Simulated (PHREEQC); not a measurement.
A solution holds 100 mmol/kgw BaCl2, 5.1 mmol/kgw CO2 and 0.034 mmol/kgw MgSO4, at 50 °C. Closed to the air; pH follows from the charge balance.

All values are PHREEQC results (ion-association model, wateq4f.dat), not measurements.

Precipitation was switched off in this run.

Q: Estimate the pH.

A: pH 4.17.

Q: In which forms is C present?

A: CO2 98 %, HCO3- 1.1 %, BaHCO3+ 0.6 % of the C.

Examples of supersaturated solids here: Barite. Others may be too. Constants without temperature data keep their 25 °C values here.
